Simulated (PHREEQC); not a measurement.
0.29 g of hydrous ferric oxide (600 m²/g; 0.2 weak and 0.005 strong sites per Fe, Dzombak-Morel constants, diffuse double layer) in 1 kg of water with 0.005 mol/kgw of an inert sodium salt and 0.91 mmol/kgw CdCl2 and 0.54 mmol/kgw CaCl2, at 25 °C; the pH is set by adding NaOH or the inert anion's acid. Oxygen is held at 0.21 atm. CO2 from the air is kept out. Precipitation was switched off in this run.

Equilibrium calculation in PHREEQC: ion-association model, wateq4f.dat.

Predict Cd sorbed (%), surface charge σ (C/m²), surface potential ψ (mV) at pH = 3.5, 5.5, 9, 9.5.


| pH | Cd sorbed (%) | surface charge σ (C/m²) | surface potential ψ (mV) |
|---|---|---|---|
| 3.5 | 0.0 | 0.271 | 198 |
| 5.5 | 1.2 | 0.076 | 134 |
| 9 | 37.9 | 0.021 | 73 |
| 9.5 | 38.3 | 0.020 | 70 |

Along this series the solution becomes supersaturated in solids that the run did not let form, among them Cd(OH)2. The oxide is taken as insoluble; below pH 4 it would dissolve.
